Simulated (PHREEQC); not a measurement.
0.073 mol of Pyrite (FeS2) reacts with 1 kg of water at 25 °C by the database's rate law, with log area 0.9 (m² per mol), exponents 0.67, 0.5 (O2) and -0.11 (H+). Oxygen is held at 0.21 atm. CO2 from the air is kept out. Only these solids could form: Goethite.

Base run: PHREEQC, ion-association model, phreeqc.dat. Each further column changes one thing. The table gives pH.

| time (s) | base | surface area ten times larger |
|---|---|---|
| 500 | 6.19 | ? |
| 1260 | 5.83 | ? |
| 3150 | 5.47 | 4.57 |
| 7920 | 5.11 | 4.21 |
| 19900 | 4.75 | 3.85 |
| 31500 | 4.57 | ? |
| 79200 | 4.21 | ? |
| 199000 | 3.85 | ? |
| 500000 | 3.50 | ? |

Q: What belongs in the gaps?

A: 
- 500, surface area ten times larger: 5.29
- 1260, surface area ten times larger: 4.93
- 31500, surface area ten times larger: 3.68
- 79200, surface area ten times larger: 3.32
- 199000, surface area ten times larger: 2.98
- 500000, surface area ten times larger: 2.64
